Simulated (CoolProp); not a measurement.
A single-stage vapour-compression cycle with isopentane: evaporating at 305.15 K (dew point), condensing at 363.15 K (bubble point), superheat 5 K, subcooling 5 K, compressor efficiency 0.85, no pressure losses. Each further row changes one setting.

The numbers come from the reference Helmholtz-energy equation of state, Lemmon 2006 in CoolProp. It is a short technical equation, of lower accuracy than the large ones.

```csv
case,cooling COP,pressure ratio,discharge temperature (K),refrigerating effect (kJ/kg),volumetric capacity (kJ/m³)
as stated,3.40,4.95,363.2,218,746
evaporating temperature 310.15 K,3.90,4.20,363.2,226,902
condensing temperature 358.15 K,3.87,4.41,358.2,231,791
subcooling 10 K,3.60,4.95,363.2,231,791
superheat 15 K,3.50,4.95,364.7,236,778
compressor efficiency 0.75,3.00,4.95,363.2,218,746
```

The compression ends wet for: as stated; evaporating temperature 310.15 K; condensing temperature 358.15 K; subcooling 10 K; compressor efficiency 0.75.
